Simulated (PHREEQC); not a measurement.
Predominance of Mn at 25 °C: total Mn 1e-07 mol/kgw, in an inert sodium salt; pH is set by adding NaOH or an inert acid, and the ionic strength runs from 0.010 to 0.15 mol/kgw over the map. No CO2 enters from the air. The second axis is pe, inside the stability field of water, with full redox equilibrium. Solids allowed: Pyrochroite, Pyrolusite, Manganite, Hausmannite, Bixbyite. Others were left out.  Each point names the form that holds most of the Mn.

The numbers come from PHREEQC with the ion-association model, wateq4f.dat.

Q: At pe = -2, how does the predominant form change with pH (grid from 3 to 13, step 1)?

A: Mn+2 at pH 3 to 10; MnOH+ at pH 11; Hausmannite (solid) at pH 12 to 13.

Q: At pe = 10, how does the predominant form change with pH (grid from 1 to 10, step 1)?

A: Mn+2 at pH 1 to 7; Pyrolusite (solid) at pH 8 to 10.

Phases and species missing from the database can't appear, and slow reactions may keep a real system off this map.
